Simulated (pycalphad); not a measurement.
**Effect of Si content in Ti-Si-Fe**

CALPHAD calculation (pycalphad, COST 507 light-alloy database (1999)), 1 atm. The data set is of 1999 and partly superseded. The system is extrapolated from its subsystems; higher-order compounds may be missing. Amounts are mole fractions of atoms. Kinetics are ignored, which matters at the lower temperatures.

| alloy | liquidus (K) | first solid | solidus (K) | phases at 850 K |
|---|---|---|---|---|
| Ti-2.286Si-4.804Fe (wt.%) | 1792 | bcc | 1546 | hcp 0.53, bcc 0.33, SITI3 0.14 |
| Ti-7.085Si-4.964Fe (wt.%) | 1596 | SI3TI5 | 1514 | SITI3 0.45, bcc 0.33, hcp 0.21 |
| Ti-9.607Si-5.048Fe (wt.%) | 1780 | SI3TI5 | 1497 | SITI3 0.61, bcc 0.33, hcp 0.05 |

Database names, with the compositions (at.%) that they take in these runs: SI3TI5: Ti 63 Si 36; SITI3: Ti 75 Si 25.
